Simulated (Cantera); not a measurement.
A closed system holds: 1 mol HMDSO, a varied amount of NO, 20 mol N2, equilibrated at 1.00 bar.

Cantera equilibrium calculation (NASA polynomials, part measured and part estimated; ideal gas, pure solids and liquids). Candidate condensed phases: C, C6H6, C7H8, C8H18, H2O, Si, SiC, SiO2, Si2N2O, Si3N4; 151 gas species. The feed counts by its element totals alone. Mutual solubility and eutectic melting of coexisting phases are not modelled. The tables hold silica as quartz up to 1696 K and as liquid above; real silica turns to tridymite and cristobalite and melts near 1996 K. Equilibrium is a limit: real reactors are often held back by kinetics, nucleation or transport.

Stable condensed phases, one row left out:

```
T in K \ n(NO) in mol
         0.85  1.9    3  4.2  5.3  6.4  7.5
   1873     A    A    B    B    B    C    C
   1773     D    D    D    D    D    C    C
   1673     D    D    D    D    D    C    C
   1573     D    D    D    D    D    C    C
   1373     D    D    D    E    E    E    F
   1273     D    E    E    F    F    F    F
   1173     E    E    E    F    F    F    F
   1073     E    E    E    F    F    F    F
    973     E    E    E    F    F    F    F
    873     E    E    E    F    F    F    F
```

A: C + SiC; B: SiC + Si2N2O; C: SiO2 + Si2N2O; D: C + Si2N2O; E: C + SiO2 + Si2N2O; F: C + SiO2.

Task: Give the row for 1473 K.

Result: 0.85: C + Si2N2O; 1.9: C + Si2N2O; 3: C + Si2N2O; 4.2: C + Si2N2O; 5.3: C + Si2N2O; 6.4: SiO2 + Si2N2O; 7.5: SiO2 + Si2N2O.
